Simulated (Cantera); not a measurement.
## Gas-phase reforming

An isothermal, constant-pressure homogeneous reactor starts with 57.1 % CH4, 38.9 % CO2, 3.43 % H2, 0.560 % N2, at 1500 K and 24.0 bar.

Model: GRI-Mech 3.0 (53 species, 325 reactions), integrated in Cantera. The pressure lies above the range GRI-Mech 3.0 was tuned for (to about 10 atm).

```tsv
t (s)	x CH4	x CO2	x H2	x H2O2	x HO2	x H2O	x C2H6
1.00e-5	0.571	0.389	0.0343	<1e-12	<1e-12	1.26e-6	5.25e-6
3.39e-5	0.571	0.389	0.0344	<1e-12	<1e-12	7.28e-6	4.97e-5
0.000115	0.571	0.389	0.0345	<1e-12	<1e-12	2.96e-5	0.000208
0.000389	0.570	0.388	0.0352	<1e-12	<1e-12	0.000116	0.000671
0.00132	0.565	0.388	0.0382	<1e-12	<1e-12	0.000489	0.00150
0.00447	0.546	0.383	0.0512	<1e-12	<1e-12	0.00219	0.00167
0.0152	0.490	0.362	0.0915	<1e-12	<1e-12	0.0109	0.00134
0.0514	0.374	0.292	0.145	<1e-12	<1e-12	0.0570	0.00139
0.174	0.260	0.154	0.136	<1e-12	<1e-12	0.165	0.00146
0.590	0.242	0.109	0.145	<1e-12	<1e-12	0.173	0.00137
2.00	0.248	0.0860	0.179	<1e-12	<1e-12	0.137	0.00116
```
x: mole fraction; the columns are a selection and need not sum to one.

Equilibrium at this temperature and pressure: CH4 0.102, CO2 0.000374, H2 0.456, H2O2 <1e-12, HO2 <1e-12, H2O 0.00101, C2H6 7.68e-5 (gas phase only).
